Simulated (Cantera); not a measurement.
What does this Cantera script print?

```python
import numpy as np
import cantera as ct

gas_names = """
    C CCL CCL2 CCL3 CCL4 CH CHCL CHCL3 CH2 CH2CL2 CH3 CH3CL CH4 C2 C2CL2 C2CL4 C2CL6 C2H C2HCL
    C2H2,acetylene C2H2,vinylidene C2H3,vinyl C2H4 C2H5 C2H6 C3 C3H3,propargyl C3H4,allene C3H4,propyne
    C3H4,cyclo- C3H5,allyl C3H6,propylene C3H6,cyclo- C3H7,n-propyl C3H7,i-propyl C3H8 C4 C4H2
    C4H4,1,3-cyclo- C4H6,butadiene C4H6,2-butyne C4H6,cyclo- C4H8,1-butene C4H8,cis2-buten
    C4H8,tr2-butene C4H8,isobutene C4H8,cyclo- C4H9,n-butyl C4H9,i-butyl C4H9,s-butyl C4H9,t-butyl
    C4H10,isobutane C4H10,n-butane C5 C5H6,1,3cyclo- C5H8,cyclo- C5H10,1-pentene C5H10,cyclo-
    C5H11,pentyl C5H11,t-pentyl C5H12,n-pentane C5H12,i-pentane CH3C(CH3)2CH3 C6H2 C6H5,phenyl C6H6
    C6H10,cyclo- C6H12,1-hexene C6H12,cyclo- C6H13,n-hexyl C7H7,benzyl C7H8 C7H14,1-heptene
    C7H15,n-heptyl C7H16,n-heptane C8H8,styrene C8H10,ethylbenz C8H16,1-octene C8H17,n-octyl
    C8H18,isooctane C8H18,n-octane C9H19,n-nonyl C10H8,naphthale C10H21,n-decyl C12H9,o-bipheny
    C12H10,bipheny CL CL2 H HCL H2 Si SiC SiC2 SiC4H12 SiCL SiCL2 SiCL3 SiCL4 SiH SiHCL3 SiH2 SiH2CL2
    SiH3 SiH3CL SiH4 Si2 Si2C Si3
""".split()
cond_names = """
    C(gr) C6H6(L) C7H8(L) C8H18(L),n-octa Si(cr) Si(L) SiC(b)
""".split()


def load(file, names, dense=False):
    # The tables refer to 1 bar. Condensed volumes are neglected.
    table = {s.name: s for s in ct.Species.list_from_file(file)}
    out = []
    for n in names:
        d = dict(table[n].input_data)
        d["thermo"] = dict(d["thermo"], **{"reference-pressure": 1e5})
        if dense:
            d["equation-of-state"] = {"model": "constant-volume", "density": "1e6 g/cm^3"}
        out.append(ct.Species.from_dict(d))
    return out


gas = ct.Solution(thermo="ideal-gas", species=load("nasa_gas.yaml", gas_names))
cond = {s.name: ct.Solution(thermo="fixed-stoichiometry", species=[s], name=s.name)
        for s in load("nasa_condensed.yaml", cond_names, dense=True)}
atoms = {
    '(CH3)2SiCl2': {'C': 2, 'H': 6, 'Si': 1, 'CL': 2},
    'HCl': {'H': 1, 'CL': 1},
    'H2': {'H': 2},
}
top_T = {'C(gr)': 4500, 'SiC(b)': 3050}  # K; cautious upper limits of use, not melting points


def equilibrate(T, P, feed):
    n = {}
    for name, mol in feed.items():
        for a, k in atoms[name].items():
            n[a] = n.get(a, 0.0) + k * mol
    gas.TPX = T, P, n
    mass = sum(n.values()) * gas.mean_molecular_weight
    gas.equilibrate("TP")
    valid = [c for c in cond.values() if c.min_temp <= T <= top_T.get(c.name, c.max_temp)]
    mix = ct.Mixture([(gas, mass / gas.mean_molecular_weight)] + [(c, 0.0) for c in valid])
    mix.T, mix.P = T, P
    mix.equilibrate("TP", solver="vcs", rtol=1e-11, max_steps=5000)
    return mix


results = []
feed = {'(CH3)2SiCl2': 1, 'HCl': 0.12, 'H2': 36}  # mol
P = 1333.22  # Pa
for T in [1275, 1375, 1475, 1575, 1675, 1775, 1875, 1975, 2075, 2175, 2275, 2375]:
    mix = equilibrate(T, P, feed)
    results.append((T, P, feed, dict(zip(mix.species_names, mix.species_moles))))

top = {s: max(r[3][s] / sum(r[3][g] for g in gas_names) for r in results) for s in gas_names}
cols = sorted((s for s in top if top[s] > 0.0001), key=lambda s: -top[s])[:8]
seen = [c for c in cond_names if any(r[3].get(c, 0) > 1e-12 for r in results)]
print("log10 of partial pressures in bar; condensed amounts in mol")
print(f"{'T/K':>10s}" + "".join(f"{s[:9]:>10s}" for s in cols + seen))
for T, P, feed, n in results:
    ng = sum(n[g] for g in gas_names)
    print(f"{T:10.4g}" + "".join(f"{np.log10(max(n[s] / ng * P / 1e5, 1e-99)):10.3f}" for s in cols)
          + "".join(f"{n.get(c, 0):10.4g}" for c in seen))
```

It prints:

```
log10 of partial pressures in bar; condensed amounts in mol
       T/K        H2         H       HCL        Si C2H2,acet        CL      SiC2      Si2C     C(gr)    SiC(b)
      1275    -1.899    -7.082    -3.152   -13.301    -8.314    -8.407   -17.049   -17.032    0.9965    0.9991
      1375    -1.899    -6.414    -3.153   -11.755    -7.649    -7.750   -15.022   -15.041     0.999    0.9985
      1475    -1.899    -5.836    -3.153   -10.421    -7.075    -7.182   -13.273   -13.325     1.001    0.9975
      1575    -1.899    -5.331    -3.154    -9.257    -6.575    -6.686   -11.750   -11.831     1.001    0.9961
      1675    -1.899    -4.885    -3.155    -8.234    -6.135    -6.248   -10.412   -10.520     1.001    0.9942
      1775    -1.900    -4.488    -3.157    -7.327    -5.746    -5.860    -9.228    -9.360     0.997    0.9917
      1875    -1.901    -4.134    -3.160    -6.518    -5.400    -5.513    -8.172    -8.326    0.9878    0.9878
      1975    -1.904    -3.816    -3.165    -5.792    -5.092    -5.203    -7.226    -7.401    0.9711    0.9791
      2075    -1.909    -3.529    -3.173    -5.137    -4.816    -4.925    -6.374    -6.567    0.9505    0.9525
      2175    -1.919    -3.271    -3.187    -4.543    -4.570    -4.676    -5.602    -5.812    0.9529    0.8602
      2275    -1.936    -3.039    -3.210    -4.001    -4.355    -4.455    -4.899    -5.126     1.076    0.5408
      2375    -1.964    -2.833    -3.241    -3.667    -4.171    -4.256    -4.419    -4.821     1.254         0
```

Cantera equilibrium calculation (NASA polynomials, part measured and part estimated; ideal gas, pure solids and liquids). The feed counts by its element totals alone. The tables' values for SiCl are old estimates; treat these amounts as uncertain. Gases not in the tables: Si2H6 and higher silanes.
